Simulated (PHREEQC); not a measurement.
Part of a PHREEQC output (ion-association model, wateq4f.dat) (species under 1e-09 mol/kgw left out):

```
Initial solution 1.

-----------------------------Solution composition------------------------------

	Elements           Molality       Moles

	Cl                1.860e-01   1.860e-01
	Cu(2)             1.100e-02   1.100e-02
	Fe(3)             6.200e-02   6.200e-02
	N(5)              2.200e-02   2.200e-02

----------------------------Description of solution----------------------------

                                       pH  =   1.922      Charge balance
                                       pe  =   4.000
                        Activity of water  =   0.996
                 Ionic strength (mol/kgw)  =   3.004e-01
                       Mass of water (kg)  =   1.000e+00
                 Total alkalinity (eq/kg)  =  -1.240e-01
                       Temperature (°C)  =  25.00
                  Electrical balance (eq)  =   5.059e-13
 Percent error, 100*(Cat-|An|)/(Cat+|An|)  =   0.00
                               Iterations  =  13
                                  Total H  = 1.110430e+02
                                  Total O  = 5.558752e+01

----------------------------Distribution of species----------------------------

                                               Log       Log       Log    mole V
   Species          Molality    Activity  Molality  Activity     Gamma  cm³/mol

   H+              1.531e-02   1.197e-02    -1.815    -1.922    -0.107      0.00
   H2O             5.551e+01   9.956e-01     1.744    -0.002     0.000     18.07
Cl            1.860e-01
   Cl-             1.520e-01   1.035e-01    -0.818    -0.985    -0.167     (0)
   FeCl+2          2.463e-02   6.353e-03    -1.609    -2.197    -0.588     (0)
   FeCl2+          4.005e-03   2.938e-03    -2.397    -2.532    -0.135     (0)
   CuCl+           1.152e-03   7.925e-04    -2.938    -3.101    -0.163     (0)
   CuCl2           4.111e-05   4.406e-05    -4.386    -4.356     0.030     (0)
   FeCl3           2.838e-05   3.041e-05    -4.547    -4.517     0.030     (0)
   CuCl3-          2.352e-08   1.618e-08    -7.628    -7.791    -0.163     (0)
Cu(2)         1.100e-02
   Cu+2            9.807e-03   2.845e-03    -2.008    -2.546    -0.537     (0)
   CuCl+           1.152e-03   7.925e-04    -2.938    -3.101    -0.163     (0)
   CuCl2           4.111e-05   4.406e-05    -4.386    -4.356     0.030     (0)
   CuCl3-          2.352e-08   1.618e-08    -7.628    -7.791    -0.163     (0)
   CuOH+           3.439e-09   2.365e-09    -8.464    -8.626    -0.163     (0)
Fe(3)         6.200e-02
   FeCl+2          2.463e-02   6.353e-03    -1.609    -2.197    -0.588     (0)
   Fe+3            1.854e-02   2.032e-03    -1.732    -2.692    -0.960     (0)
   Fe2(OH)2+4      4.565e-03   3.204e-05    -2.341    -4.494    -2.154     (0)
   FeOH+2          4.230e-03   1.091e-03    -2.374    -2.962    -0.588     (0)
   FeCl2+          4.005e-03   2.938e-03    -2.397    -2.532    -0.135     (0)
   Fe3(OH)4+5      4.663e-04   2.011e-07    -3.331    -6.697    -3.365     (0)
   Fe(OH)2+        4.164e-05   3.004e-05    -4.381    -4.522    -0.142     (0)
   FeCl3           2.838e-05   3.041e-05    -4.547    -4.517     0.030     (0)
N(5)          2.200e-02
   NO3-            2.200e-02   1.449e-02    -1.658    -1.839    -0.181     (0)

------------------------------Saturation indices-------------------------------

  Phase               SI** log IAP   log K(298 K,   1 atm)

  Atacamite        -7.66     -0.32    7.34  Cu2(OH)3Cl
  Cu(OH)2          -7.35      1.29    8.64  Cu(OH)2
  Cu2(OH)3NO3     -10.41     -1.17    9.24  Cu2(OH)3NO3
  Fe(OH)2.7Cl.3     5.24      2.20   -3.04  Fe(OH)2.7Cl0.3
  Fe(OH)3(a)       -1.82      3.07    4.89  Fe(OH)3
  Goethite          4.07      3.07   -1.00  FeOOH
  H2(g)           -11.84    -14.99   -3.15  H2
  H2O(g)           -1.51     -0.00    1.51  H2O
  Hematite         10.15      6.14   -4.01  Fe2O3
  Maghemite        -0.25      6.14    6.39  Fe2O3
  Melanothallite   -8.25     -4.52    3.73  CuCl2
  O2(g)           -59.50    -62.40   -2.89  O2
  Tenorite         -6.32      1.30    7.62  CuO

**For a gas, SI = log10(fugacity). Fugacity = pressure * phi / 1 atm.
  For ideal gases, phi = 1.
```

Q: What share of the Fe does its main species hold, and what mean charge does dissolved Fe carry?

A: FeCl+2 holds 40 % of the Fe; over all its species the charge per Fe is 2.23.

This is a speciation only: nothing precipitates in the calculation. Examples of supersaturated solids here: Hematite (slow to form), Goethite (slow to form). Others may be too. Rows of some solids may be left out of the saturation table. The pe isn't typed and stays at its default of 4, so the indices of metals, sulfur and redox gases mean little.
